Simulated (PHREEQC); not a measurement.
PHREEQC input (Pitzer model, pitzer.dat):

```
SOLUTION 1
  temp 10
  units mg/kgw
  pH 3.61
  Na 1570
  K 40.7
  Ca 334
  Mg 146
  Cl 569
  S(6) 4040 as SO4
END
```

Output (species under 1e-08 mol/kgw left out):

```
Initial solution 1.

-----------------------------Solution composition------------------------------

	Elements           Molality       Moles

	Ca                8.333e-03   8.333e-03
	Cl                1.605e-02   1.605e-02
	K                 1.041e-03   1.041e-03
	Mg                6.007e-03   6.007e-03
	Na                6.829e-02   6.829e-02
	S(6)              4.206e-02   4.206e-02

----------------------------Description of solution----------------------------

                                       pH  =   3.610
                                       pe  =   4.000
    Specific Conductance (µS/cm,  10°C)  = 6404
                        Density (g/cm³)  =   1.00593
                               Volume (L)  =   1.00077
                        Activity of water  =   0.998
                 Ionic strength (mol/kgw)  =   1.553e-01
                       Mass of water (kg)  =   1.000e+00
                 Total alkalinity (eq/kg)  =  -5.646e-04
                       Temperature (°C)  =  10.00
                  Electrical balance (eq)  =  -1.583e-03
 Percent error, 100*(Cat-|An|)/(Cat+|An|)  =  -0.80
                               Iterations  =   8
                         Gamma iterations  =   3
                      Osmotic coefficient  =   0.80915
                         Density of water  =   0.99970
                                  Total H  = 1.110130e+02
                                  Total O  = 5.567444e+01

----------------------------Distribution of species----------------------------

                                                    MacInnes  MacInnes
                                MacInnes       Log       Log       Log    mole V
   Species          Molality    Activity  Molality  Activity     Gamma  cm³/mol

   H+              3.380e-04   2.455e-04    -3.471    -3.610    -0.139      0.00
   H2O             5.551e+01   9.979e-01     1.744    -0.001     0.000     18.02
Ca            8.333e-03
   Ca+2            8.333e-03   1.840e-03    -2.079    -2.735    -0.656    -17.72
Cl            1.605e-02
   Cl-             1.605e-02   1.182e-02    -1.795    -1.927    -0.133     17.67
K             1.041e-03
   K+              1.041e-03   7.647e-04    -2.983    -3.116    -0.134      8.67
Mg            6.007e-03
   Mg+2            6.007e-03   1.582e-03    -2.221    -2.801    -0.580    -20.52
Na            6.829e-02
   Na+             6.829e-02   5.110e-02    -1.166    -1.292    -0.126     -1.95
S(6)          4.206e-02
   SO4-2           4.183e-02   1.090e-02    -1.379    -1.963    -0.584     13.67
   HSO4-           2.266e-04   1.699e-04    -3.645    -3.770    -0.125     39.19

------------------------------Saturation indices-------------------------------

  Phase               SI** log IAP   log K(283 K,   1 atm)

  Arcanite         -6.09     -8.20   -2.11  K2SO4
  Bischofite      -11.44     -6.66    4.78  MgCl2:6H2O
  Brucite         -13.58    -24.65  -11.07  Mg(OH)2
  Carnallite      -16.05    -11.70    4.34  KMgCl3:6H2O
  Epsomite         -2.80     -4.77   -1.97  MgSO4:7H2O
  Glaserite       -10.53    -14.57   -4.04  NaK3(SO4)2
  Glauberite       -3.99     -9.24   -5.26  Na2Ca(SO4)2
  Goergeyite       -1.27    -31.68  -30.41  K2Ca5(SO4)6H2O
  Gypsum           -0.10     -4.70   -4.60  CaSO4:2H2O
  H2O(g)           -1.91     -0.00    1.91  H2O
  Halite           -4.76     -3.22    1.54  NaCl
  Hexahydrite      -3.24     -4.77   -1.53  MgSO4:6H2O
  Kainite          -9.62     -9.81   -0.19  KMgClSO4:3H2O
  Kieserite        -4.72     -4.76   -0.04  MgSO4:H2O
  Leonhardite      -3.88     -4.77   -0.89  MgSO4:4H2O
  Leonite          -8.98    -12.96   -3.98  K2Mg(SO4)2:4H2O
  MgCl2_2H2O      -22.53     -6.66   15.87  MgCl2:2H2O
  MgCl2_4H2O      -13.94     -6.66    7.28  MgCl2:4H2O
  Mirabilite       -2.59     -4.55   -1.97  Na2SO4:10H2O
  Misenite        -49.52    -60.33  -10.81  K8H6(SO4)7
  Pentahydrite     -3.48     -4.77   -1.28  MgSO4:5H2O
  Polyhalite       -8.61    -22.36  -13.74  K2MgCa2(SO4)4:2H2O
  Portlandite     -19.39    -24.58   -5.19  Ca(OH)2
  Schoenite        -8.64    -12.96   -4.33  K2Mg(SO4)2:6H2O
  Sylvite          -5.76     -5.04    0.71  KCl
  Syngenite        -6.77    -12.89   -6.13  K2Ca(SO4)2:H2O
  Thenardite       -4.32     -4.55   -0.23  Na2SO4

**For a gas, SI = log10(fugacity). Fugacity = pressure * phi / 1 atm.
  For ideal gases, phi = 1.
```

This is a speciation only: nothing precipitates in the calculation. At this temperature some constants are extrapolated from 25 °C, and those without enthalpy data are left unchanged. Rows of some solids may be left out of the saturation table. The pe isn't typed and stays at its default of 4, so the indices of metals, sulfur and redox gases mean little. Solids whose constants lack an enthalpy keep their 25 °C log K in the table.
